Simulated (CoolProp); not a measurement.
Vapour-liquid equilibrium of R134a (1) + CF3OCH3 (HFE-143m) (2) at 5.39 bar; x and y are mole fractions of (1).

Computed with CoolProp (multi-fluid Helmholtz-energy mixture model, Tillner-Roth 1994 and Akasaka 2012; pair parameters Bell 2016).

Q: Give the bubble temperature and the first vapour's composition at x = 0.05, 0.575, 0.65. Is there an azeotrope?

A: x = 0.05: 295.6 K, y = 0.059; x = 0.575: 292.7 K, y = 0.602; x = 0.65: 292.4 K, y = 0.673. No azeotrope shows between x = 0.05 and 0.95.

The pair parameters rest on a limited set of measurements; away from them the model extrapolates.
